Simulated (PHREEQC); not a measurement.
PHREEQC input (ion-association model, wateq4f.dat):

```
SOLUTION 1
  temp 25
  units mol/kgw
  pH 7 charge
  F 0.264056
  N(-3) 3.6e-05
  Si 0.00067
  Cl 0.051
END
```

Output (species under 1e-08 mol/kgw left out):

```
Initial solution 1.

-----------------------------Solution composition------------------------------

	Elements           Molality       Moles

	Cl                5.100e-02   5.100e-02
	F                 2.641e-01   2.641e-01
	N(-3)             3.600e-05   3.600e-05
	Si                6.700e-04   6.700e-04

----------------------------Description of solution----------------------------

                                       pH  =   1.321      Charge balance
                                       pe  =   4.000
                        Activity of water  =   0.995
                 Ionic strength (mol/kgw)  =   5.699e-02
                       Mass of water (kg)  =   1.000e+00
                 Total alkalinity (eq/kg)  =  -3.150e-01
                       Temperature (°C)  =  25.00
                  Electrical balance (eq)  =  -5.575e-13
 Percent error, 100*(Cat-|An|)/(Cat+|An|)  =  -0.00
                               Iterations  =  10
                                  Total H  = 1.113249e+02
                                  Total O  = 5.550622e+01

----------------------------Distribution of species----------------------------

                                               Log       Log       Log    mole V
   Species          Molality    Activity  Molality  Activity     Gamma  cm³/mol

   H+              5.628e-02   4.775e-02    -1.250    -1.321    -0.071      0.00
   H2O             5.551e+01   9.947e-01     1.744    -0.002     0.000     18.07
Cl            5.100e-02
   Cl-             5.100e-02   4.101e-02    -1.292    -1.387    -0.095     (0)
F             2.641e-01
   HF              1.444e-01   1.464e-01    -0.840    -0.835     0.006     (0)
   H2F2            5.509e-02   5.582e-02    -1.259    -1.253     0.006     (0)
   F-              2.547e-03   2.044e-03    -2.594    -2.690    -0.096     (0)
   HF2-            1.430e-03   1.148e-03    -2.845    -2.940    -0.096     (0)
   SiF6-2          6.700e-04   2.994e-04    -3.174    -3.524    -0.350     (0)
N(-3)         3.600e-05
   NH4+            3.600e-05   2.929e-05    -4.444    -4.533    -0.090     (0)
Si            6.700e-04
   SiF6-2          6.700e-04   2.994e-04    -3.174    -3.524    -0.350     (0)

------------------------------Saturation indices-------------------------------

  Phase               SI** log IAP   log K(298 K,   1 atm)

  Chalcedony       -8.74    -12.29   -3.55  SiO2
  Cristobalite     -8.70    -12.29   -3.59  SiO2
  H2(g)           -10.64    -13.79   -3.15  H2
  H2O(g)           -1.51     -0.00    1.51  H2O
  NH3(g)          -14.23    -12.46    1.77  NH3
  O2(g)           -61.91    -64.80   -2.89  O2
  Quartz           -8.31    -12.29   -3.98  SiO2
  Silicagel        -9.27    -12.29   -3.02  SiO2
  SiO2(a)          -9.57    -12.29   -2.71  SiO2

**For a gas, SI = log10(fugacity). Fugacity = pressure * phi / 1 atm.
  For ideal gases, phi = 1.
```

This is a speciation only: nothing precipitates in the calculation. wateq4f.dat counts part of the HF as a dimer, H2F2, which phreeqc.dat doesn't know; its constant is uncertain. SiF6-2 is the database's only silicon fluoride. Rows of some solids may be left out of the saturation table. The pe isn't typed and stays at its default of 4, so the indices of metals, sulfur and redox gases mean little.
